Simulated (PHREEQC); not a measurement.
PHREEQC input (Pitzer model, pitzer.dat):

```
SOLUTION 1
  temp 25
  units mol/kgw
  pH 7 charge
  C(4) 4
  K 8
  S(6) 0.052
  Na 0.104
  Si 2.7e-05
END
```

Output (species under 1e-08 mol/kgw left out):

```
Initial solution 1.

-----------------------------Solution composition------------------------------

	Elements           Molality       Moles

	C(4)              4.000e+00   4.000e+00
	K                 8.000e+00   8.000e+00
	Na                1.040e-01   1.040e-01
	S(6)              5.200e-02   5.200e-02
	Si                2.700e-05   2.700e-05

----------------------------Description of solution----------------------------

                                       pH  =  12.883      Charge balance
                                       pe  =   4.000
    Specific Conductance (µS/cm,  25°C)  = 135574
                        Density (g/cm³)  =   1.31353
                               Volume (L)  =   1.18792
                        Activity of water  =   0.764
                 Ionic strength (mol/kgw)  =   1.215e+01
                       Mass of water (kg)  =   1.000e+00
                 Total alkalinity (eq/kg)  =   8.000e+00
                       Total CO2 (mol/kg)  =   4.000e+00
                       Temperature (°C)  =  25.00
                  Electrical balance (eq)  =  -1.967e-13
 Percent error, 100*(Cat-|An|)/(Cat+|An|)  =  -0.00
                               Iterations  =  27
                         Gamma iterations  =   6
                      Osmotic coefficient  =   1.22704
                         Density of water  =   0.99704
                                  Total H  = 1.110295e+02
                                  Total O  = 6.772281e+01

----------------------------Distribution of species----------------------------

                                                    MacInnes  MacInnes
                                MacInnes       Log       Log       Log    mole V
   Species          Molality    Activity  Molality  Activity     Gamma  cm³/mol

   OH-             8.482e-03   5.907e-02    -2.072    -1.229     0.843     12.39
   H2O             5.551e+01   7.642e-01     1.744    -0.117     0.000     18.07
C(4)          4.000e+00
   CO3-2           3.991e+00   1.208e+00     0.601     0.082    -0.519     16.12
   HCO3-           8.534e-03   3.454e-03    -2.069    -2.462    -0.393     48.08
K             8.000e+00
   K+              8.000e+00   4.226e+00     0.903     0.626    -0.277     14.78
Na            1.040e-01
   Na+             1.040e-01   2.351e-02    -0.983    -1.629    -0.646      2.39
S(6)          5.200e-02
   SO4-2           5.200e-02   2.085e-03    -1.284    -2.681    -1.397     31.33
Si            2.700e-05
   H2SiO4-2        2.534e-05   2.910e-07    -4.596    -6.536    -1.940     (0)
   H3SiO4-         1.657e-06   5.602e-07    -5.781    -6.252    -0.471     31.23

------------------------------Saturation indices-------------------------------

  Phase               SI** log IAP   log K(298 K,   1 atm)

  Arcanite          0.45     -1.43   -1.88  K2SO4
  Burkeite        -14.28    -15.05   -0.77  Na6CO3(SO4)2
  Chalcedony       -5.52     -9.07   -3.55  SiO2
  CO2(g)           -7.42     -8.89   -1.47  CO2
  Glaserite        -1.31     -5.11   -3.80  NaK3(SO4)2
  H2O(g)           -1.62     -0.12    1.50  H2O
  Kalicinite       -2.24    -12.18   -9.94  KHCO3
  Mirabilite       -5.87     -7.11   -1.24  Na2SO4:10H2O
  Misenite        -80.25    -91.06  -10.81  K8H6(SO4)7
  Nahcolite        -3.69    -14.43  -10.74  NaHCO3
  Natron           -3.52     -4.34   -0.82  Na2CO3:10H2O
  Quartz           -5.09     -9.07   -3.98  SiO2
  SiO2(a)          -6.41     -9.07   -2.66  SiO2
  Thenardite       -5.64     -5.94   -0.30  Na2SO4
  Trona            -6.45    -17.84  -11.38  Na3H(CO3)2:2H2O

**For a gas, SI = log10(fugacity). Fugacity = pressure * phi / 1 atm.
  For ideal gases, phi = 1.
```

No solid was allowed to form. The solution is supersaturated, for example in Arcanite, so a real one may precipitate; this is no full list. In brines, pH and single-ion activities rest on the MacInnes convention. Rows of some solids may be left out of the saturation table. The pe isn't typed and stays at its default of 4, so the indices of metals, sulfur and redox gases mean little.
